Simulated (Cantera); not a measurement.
# Reactions in the system Cr-H-N-O

Cantera with NASA thermochemical tables; ideal gases at 1 bar, condensed phases pure. Values are per mole of reaction as written; species without (g) are pure solids or liquids, kept so even where they would boil at 1 bar.

4 CrN + 6 OH(g) → N2(g) + 2 Cr2O3 + 2 NH3(g)

```tsv
T (K)	ΔH° (kJ)	ΔS° (J/K)	ΔG° (kJ)	log10 K
1123	-2140.5	-541.2	-1532.7	71.29
1148	-2140.3	-541.1	-1519.2	69.12
1173	-2140.2	-541.0	-1505.7	67.05
1198	-2140.1	-540.9	-1492.1	65.06
1223	-2139.9	-540.7	-1478.6	63.15
1248	-2139.8	-540.6	-1465.1	61.32
1273	-2139.6	-540.5	-1451.6	59.56
1298	-2139.5	-540.4	-1438.1	57.87
```
